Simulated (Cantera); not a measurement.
Standard-state values (1 bar) from the NASA 1993 polynomials, evaluated with Cantera. Values are per mole of reaction as written; species without (g) are pure solids or liquids, kept so even where they would boil at 1 bar.

6 CrN + O3(g) → 6 Cr + 3 N2O(g)

```csv
T (K),ΔH° (kJ),ΔS° (J/K),ΔG° (kJ),log10 K
625,788.8,296.6,603.5,-50.43
700,786.1,292.4,581.4,-43.38
775,783.6,289.0,559.6,-37.71
850,…,…,…,…
925,…,…,…,…
1000,778.0,282.7,495.4,-25.87
1075,…,…,…,…
```

Question: What belongs in the gaps?

Answer: 
- 850, ΔH° (kJ): 781.4
- 850, ΔS° (J/K): 286.3
- 850, ΔG° (kJ): 538.0
- 850, log10 K: -33.06
- 925, ΔH° (kJ): 779.5
- 925, ΔS° (J/K): 284.2
- 925, ΔG° (kJ): 516.6
- 925, log10 K: -29.17
- 1075, ΔH° (kJ): 777.0
- 1075, ΔS° (J/K): 281.6
- 1075, ΔG° (kJ): 474.2
- 1075, log10 K: -23.04
